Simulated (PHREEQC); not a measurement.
PHREEQC input (ion-association model, wateq4f.dat):

```
SOLUTION 1
  temp 12
  units mol/kgw
  pH 7 charge
  B 0.124
  F 0.496
  Cu(2) 0.062
  N(5) 0.25
  Cl 0.0005
  K 0.0005
END
```

Output (species under 1e-08 mol/kgw left out):

```
Initial solution 1.

-----------------------------Solution composition------------------------------

	Elements           Molality       Moles

	B                 1.240e-01   1.240e-01
	Cl                5.000e-04   5.000e-04
	Cu(2)             6.200e-02   6.200e-02
	F                 4.960e-01   4.960e-01
	K                 5.000e-04   5.000e-04
	N(5)              2.500e-01   2.500e-01

----------------------------Description of solution----------------------------

                                       pH  =   0.719      Charge balance
                                       pe  =   4.000
                        Activity of water  =   0.988
                 Ionic strength (mol/kgw)  =   4.337e-01
                       Mass of water (kg)  =   1.000e+00
                 Total alkalinity (eq/kg)  =  -6.220e-01
                       Temperature (°C)  =  12.00
                  Electrical balance (eq)  =  -6.985e-13
 Percent error, 100*(Cat-|An|)/(Cat+|An|)  =  -0.00
                               Iterations  =  11
                                  Total H  = 1.112852e+02
                                  Total O  = 5.626760e+01

----------------------------Distribution of species----------------------------

                                               Log       Log       Log    mole V
   Species          Molality    Activity  Molality  Activity     Gamma  cm³/mol

   H+              2.472e-01   1.910e-01    -0.607    -0.719    -0.112      0.00
   H2O             5.551e+01   9.881e-01     1.744    -0.005     0.000     18.03
B             1.240e-01
   BF4-            1.186e-01   7.245e-02    -0.926    -1.140    -0.214     (0)
   H3BO3           2.896e-03   3.200e-03    -2.538    -2.495     0.043     (0)
   BF3OH-          2.406e-03   1.470e-03    -2.619    -2.833    -0.214     (0)
   BF2(OH)2-       1.440e-04   8.802e-05    -3.842    -4.055    -0.214     (0)
   BF(OH)3-        1.111e-07   6.792e-08    -6.954    -7.168    -0.214     (0)
Cl            5.000e-04
   Cl-             4.889e-04   3.222e-04    -3.311    -3.492    -0.181     (0)
   CuCl+           1.106e-05   7.358e-06    -4.956    -5.133    -0.177     (0)
Cu(2)         6.200e-02
   Cu+2            6.197e-02   1.651e-02    -1.208    -1.782    -0.574     (0)
   CuF+            2.216e-05   1.630e-05    -4.654    -4.788    -0.133     (0)
   CuCl+           1.106e-05   7.358e-06    -4.956    -5.133    -0.177     (0)
F             4.960e-01
   BF4-            1.186e-01   7.245e-02    -0.926    -1.140    -0.214     (0)
   HF              1.269e-02   1.402e-02    -1.896    -1.853     0.043     (0)
   BF3OH-          2.406e-03   1.470e-03    -2.619    -2.833    -0.214     (0)
   H2F2            7.310e-04   8.078e-04    -3.136    -3.093     0.043     (0)
   BF2(OH)2-       1.440e-04   8.802e-05    -3.842    -4.055    -0.214     (0)
   F-              9.468e-05   6.146e-05    -4.024    -4.211    -0.188     (0)
   CuF+            2.216e-05   1.630e-05    -4.654    -4.788    -0.133     (0)
   HF2-            4.507e-06   2.926e-06    -5.346    -5.534    -0.188     (0)
   BF(OH)3-        1.111e-07   6.792e-08    -6.954    -7.168    -0.214     (0)
K             5.000e-04
   K+              5.000e-04   3.295e-04    -3.301    -3.482    -0.181     (0)
N(5)          2.500e-01
   NO3-            2.500e-01   1.578e-01    -0.602    -0.802    -0.200     (0)

------------------------------Saturation indices-------------------------------

  Phase               SI** log IAP   log K(285 K,   1 atm)

  Atacamite       -12.88     -4.92    7.96  Cu2(OH)3Cl
  Cu(OH)2          -9.50     -0.35    9.15  Cu(OH)2
  Cu2(OH)3NO3     -12.04     -2.23    9.82  Cu2(OH)3NO3
  CuF2            -10.03    -10.21   -0.17  CuF2
  CuF2:2H2O        -5.79    -10.22   -4.43  CuF2:2H2O
  H2(g)            -9.44    -12.53   -3.09  H2
  H2O(g)           -1.87     -0.01    1.86  H2O
  Melanothallite  -12.91     -8.77    4.14  CuCl2
  O2(g)           -68.93    -71.72   -2.78  O2
  Tenorite         -8.48     -0.35    8.13  CuO

**For a gas, SI = log10(fugacity). Fugacity = pressure * phi / 1 atm.
  For ideal gases, phi = 1.
```

Precipitation was switched off in this run. Complexes and solids missing from the database can't appear. Away from 25 °C the constants follow the database's enthalpies or fits; those with neither stay at their 25 °C values. Real BF4- forms and hydrolyses slowly; the run takes it at equilibrium. Rows of some solids may be left out of the saturation table. The pe isn't typed and stays at its default of 4, so the indices of metals, sulfur and redox gases mean little. Solids whose constants lack an enthalpy keep their 25 °C log K in the table.
